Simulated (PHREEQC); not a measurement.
Predominance of Ca at 25 °C: total Ca 3e-06 mol/kgw, S(6) 0.0091, in an inert sodium salt; pH is set by adding NaOH or an inert acid, and the ionic strength runs from 0.036 to 0.65 mol/kgw over the map. No CO2 enters from the air. The second axis is log10 of total P in mol/kgw; Ca is present as Ca, under 0.21 atm of O2. Only these solids could form: Gypsum, Portlandite, Hydroxyapatite.  Each point names the form that holds most of the Ca.

Equilibrium calculation in PHREEQC: ion-association model, wateq4f.dat.

```
log total P | pH from 4 to 13 in steps of 0.56
  -1.2 | AAAAADDDBBBBBBBBB
 -1.62 | AAAAAADDBBBBBBBBB
 -2.03 | AAAAAAAAABBBBBBBB
 -2.45 | AAAAAAAAABBBBBBBB
 -2.87 | AAAAAAAAAABBBBBBB
 -3.28 | AAAAAAAAAAABBBBBC
  -3.7 | AAAAAAAAAAACCCCCC
 -4.12 | AAAAAAAAAAAACCCCC
 -4.53 | AAAAAAAAAAAACCCCC
 -4.95 | AAAAAAAAAAAAACCCC
 -5.37 | AAAAAAAAAAAAAACCC
 -5.78 | AAAAAAAAAAAAAAACA
  -6.2 | AAAAAAAAAAAAAAAAA
```

Key: A = Ca+2, B = CaPO4-, C = Hydroxyapatite (solid), D = CaHPO4 (aq).

Phases and species missing from the database can't appear, and slow reactions may keep a real system off this map. H3PO4, which wateq4f.dat lacks, is added to it with the constant of phreeqc.dat.
